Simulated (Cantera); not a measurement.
## Silicon oxide and oxynitride deposition: SiF₄ + NO + H₂

Input: 1 mol SiF₄, 3.9 mol NO, 49 mol H₂.

Cantera equilibrium calculation (NASA polynomials, part measured and part estimated; ideal gas, pure solids and liquids). Candidate condensed phases: H₂O, Si, SiO₂, Si₂N₂O, Si₃N₄; 58 gas species. The tables' values for SiF₂, SiF₃ are old estimates. The tables hold silica as quartz up to 1696 K and as liquid above; real silica turns to tridymite and cristobalite and melts near 1996 K. Equilibrium is a limit: real reactors are often held back by kinetics, nucleation or transport.

Map the stable condensed phases over T = 477, 577, 677, 777, 877, 977, 1077, 1177, 1277, 1377, 1477, 1577, 1677, 1777 °C and P in Pa = 5, 26, 140, 710, 3700, 19000, 100000.


```
T in °C \ P in Pa
              5     26    140    710   3700  19000 100000
   1777       A      A      A      A      A      B      B
   1677       A      A      A      A      B      B      B
   1577       A      A      A      B      B      B      B
   1477       A      A      B      B      B      B      B
   1377       A      B      B      B      B      B      B
   1277       B      B      B      B      B      B      B
   1177       B      B      B      B      B      B      B
   1077       B      B      B      B      B      B      B
    977       B      B      B      B      B      B      B
    877       B      B      B      B      B      B      B
    777       B      B      B      B      B      B      B
    677       B      B      B      B      B      B      B
    577       B      B      B      B      B      B      B
    477       B      B      B      B      B      B      B
```
A: gas only; B: SiO₂.
